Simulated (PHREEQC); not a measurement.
Predominance of Mn at 25 °C: total Mn 2e-06 mol/kgw, C(4) 0.0026, in an inert sodium salt; pH is set by adding NaOH or an inert acid, and the ionic strength runs from 0.11 to 0.25 mol/kgw over the map. No CO2 enters from the air. The second axis is pe, inside the stability field of water, with full redox equilibrium; C(-4) is shut off. Only these solids could form: Rhodochrosite, Pyrochroite, Pyrolusite, Manganite, Hausmannite, Bixbyite.  Each point names the form that holds most of the Mn.

Model: ion-association model, wateq4f.dat, run in PHREEQC.

Question: At pe = -5, how does the predominant form change with pH (grid from 6 to 13, step 1)?

Answer: Mn+2 at pH 6 to 8; Rhodochrosite (solid) at pH 9 to 11; Pyrochroite (solid) at pH 12; Hausmannite (solid) at pH 13.

Question: At pe = 13, how does the predominant form change with pH (grid from 1 to 7, step 1)?

Answer: Mn+2 at pH 1 to 5; Pyrolusite (solid) at pH 6 to 7.

Phases and species missing from the database can't appear, and slow reactions may keep a real system off this map.
